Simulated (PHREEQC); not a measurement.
PHREEQC input (ion-association model, wateq4f.dat):

```
SOLUTION_SPECIES
  PO4-3 + 3H+ = H3PO4  # constants of phreeqc.dat
    -log_k 21.721
    -delta_h -10.1 kJ
SOLUTION 1
  temp 25
  units mol/kgw
  pH 7 charge
  C(4) 0.0013
  K 0.0126
  N(5) 0.0144
  Fe(3) 0.0048
  P 0.01
END
```

Output (species under 1e-08 mol/kgw left out):

```
Initial solution 1.

-----------------------------Solution composition------------------------------

	Elements           Molality       Moles

	C(4)              1.300e-03   1.300e-03
	Fe(3)             4.800e-03   4.800e-03
	K                 1.260e-02   1.260e-02
	N(5)              1.440e-02   1.440e-02
	P                 1.000e-02   1.000e-02

----------------------------Description of solution----------------------------

                                       pH  =   4.299      Charge balance
                                       pe  =   4.000
                        Activity of water  =   0.999
                 Ionic strength (mol/kgw)  =   2.478e-02
                       Mass of water (kg)  =   1.000e+00
                 Total alkalinity (eq/kg)  =  -7.000e-03
                       Total CO2 (mol/kg)  =   1.300e-03
                       Temperature (°C)  =  25.00
                  Electrical balance (eq)  =  -4.485e-16
 Percent error, 100*(Cat-|An|)/(Cat+|An|)  =  -0.00
                               Iterations  =  10
                                  Total H  = 1.110352e+02
                                  Total O  = 5.559470e+01

----------------------------Distribution of species----------------------------

                                               Log       Log       Log    mole V
   Species          Molality    Activity  Molality  Activity     Gamma  cm³/mol

   H+              5.700e-05   5.024e-05    -4.244    -4.299    -0.055      0.00
   H2O             5.551e+01   9.993e-01     1.744    -0.000     0.000     18.07
C(4)          1.300e-03
   CO2             1.287e-03   1.294e-03    -2.890    -2.888     0.002     (0)
   HCO3-           1.323e-05   1.145e-05    -4.878    -4.941    -0.063     (0)
Fe(3)         4.800e-03
   FeH2PO4+2       3.308e-03   1.856e-03    -2.480    -2.732    -0.251     (0)
   Fe(OH)2+        1.174e-03   1.016e-03    -2.930    -2.993    -0.063     (0)
   FeOH+2          2.775e-04   1.542e-04    -3.557    -3.812    -0.255     (0)
   Fe2(OH)2+4      7.169e-06   6.400e-07    -5.145    -6.194    -1.049     (0)
   Fe3(OH)4+5      5.922e-06   1.358e-07    -5.228    -6.867    -1.640     (0)
   Fe+3            3.737e-06   1.201e-06    -5.427    -5.921    -0.493     (0)
   FeHPO4+         2.648e-06   2.293e-06    -5.577    -5.640    -0.063     (0)
   Fe(OH)3         2.588e-06   2.602e-06    -5.587    -5.585     0.002     (0)
K             1.260e-02
   K+              1.260e-02   1.078e-02    -1.900    -1.967    -0.068     (0)
   KHPO4-          1.724e-07   1.492e-07    -6.764    -6.826    -0.063     (0)
N(5)          1.440e-02
   NO3-            1.440e-02   1.227e-02    -1.842    -1.911    -0.070     (0)
P             1.000e-02
   H2PO4-          6.634e-03   5.742e-03    -2.178    -2.241    -0.063     (0)
   FeH2PO4+2       3.308e-03   1.856e-03    -2.480    -2.732    -0.251     (0)
   H3PO4           4.223e-05   4.247e-05    -4.374    -4.372     0.002     (0)
   HPO4-2          1.277e-05   7.095e-06    -4.894    -5.149    -0.255     (0)
   FeHPO4+         2.648e-06   2.293e-06    -5.577    -5.640    -0.063     (0)
   KHPO4-          1.724e-07   1.492e-07    -6.764    -6.826    -0.063     (0)

------------------------------Saturation indices-------------------------------

  Phase               SI** log IAP   log K(298 K,   1 atm)

  CO2(g)           -1.42     -2.89   -1.47  CO2
  Fe(OH)3(a)        2.08      6.98    4.89  Fe(OH)3
  Goethite          7.98      6.98   -1.00  FeOOH
  H2(g)           -16.60    -19.75   -3.15  H2
  H2O(g)           -1.51     -0.00    1.51  H2O
  Hematite         17.96     13.95   -4.01  Fe2O3
  Maghemite         7.57     13.95    6.39  Fe2O3
  O2(g)           -49.99    -52.88   -2.89  O2
  Strengite         7.28    -19.12  -26.40  FePO4:2H2O

**For a gas, SI = log10(fugacity). Fugacity = pressure * phi / 1 atm.
  For ideal gases, phi = 1.
```

This is a speciation only: nothing precipitates in the calculation. Saturation is exceeded, for instance for Strengite, Fe(OH)3(a); the values hold only as long as no solid forms. Complexes and solids missing from the database can't appear. H3PO4, which wateq4f.dat lacks, is added to it with the constant of phreeqc.dat. Rows of some solids may be left out of the saturation table. The pe isn't typed and stays at its default of 4, so the indices of metals, sulfur and redox gases mean little.
